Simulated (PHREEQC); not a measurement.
**Acid rinse or clean**

Make-up at 40 °C: 0.0014 mol/kgw H2SO4, 0.00051 mol/kgw AlCl3 and 0.025 mol/kgw KCl. Closed to the air; pH follows from the charge balance.

All values are PHREEQC results (ion-association model, wateq4f.dat), not measurements.

Question: Give the saturation index SI = log(IAP/K) of Gibbsite (Al(OH)3), Boehmite (AlOOH), Al(OH)3(a) (Al(OH)3), before anything precipitates. Which could form?

Answer: Gibbsite -3.43; Boehmite -3.72; Al(OH)3(a) -5.99. All of them are undersaturated. (pH 2.64.)

At this temperature some constants are extrapolated from 25 °C, and those without enthalpy data are left unchanged.
